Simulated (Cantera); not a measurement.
A perfectly stirred reactor is fed with CH₄ : O₂ : N₂ : H₂ = 1 : 1.25 : 4.7 : 0.14 (molar parts), equivalence ratio 1.7, at 8.49 atm; it is adiabatic with a 623 K inlet, and is followed from long to short residence time, starting on the burning branch (τ in s: 0.066, 0.024, 0.0088, 0.0032, 0.0012, 0.00042, 0.00015, 5.5e-05, 2e-05).

Cantera simulation using GRI-Mech 3.0 (53 species, 325 reactions); the numbers are that mechanism's predictions, not measurements.

Task: Predict: blow-out, bracketed by the residence times tried; x(CH₄) at τ = 66.0 ms; x(O₂) at τ = 66.0 ms; x(H₂O₂) at τ = 66.0 ms; x(NO) at τ = 66.0 ms; x(CH₂O) at τ = 66.0 ms; x(CH₄) at τ = 1.20 ms; x(O₂) at τ = 1.20 ms; x(H₂O₂) at τ = 1.20 ms; x(NO) at τ = 1.20 ms; x(CH₂O) at τ = 1.20 ms.

Result: 
| Property | Result |
|---|---|
| blow-out, bracketed by the residence times tried | burning at 0.150 ms, out at 55.0 µs |
| x(CH₄) at τ = 66.0 ms | 0.00141 |
| x(O₂) at τ = 66.0 ms | 6.20e-5 |
| x(H₂O₂) at τ = 66.0 ms | 3.63e-9 |
| x(NO) at τ = 66.0 ms | 2.03e-5 |
| x(CH₂O) at τ = 66.0 ms | 1.68e-6 |
| x(CH₄) at τ = 1.20 ms | 0.00838 |
| x(O₂) at τ = 1.20 ms | 0.00234 |
| x(H₂O₂) at τ = 1.20 ms | 1.50e-7 |
| x(NO) at τ = 1.20 ms | 9.26e-6 |
| x(CH₂O) at τ = 1.20 ms | 3.19e-5 |
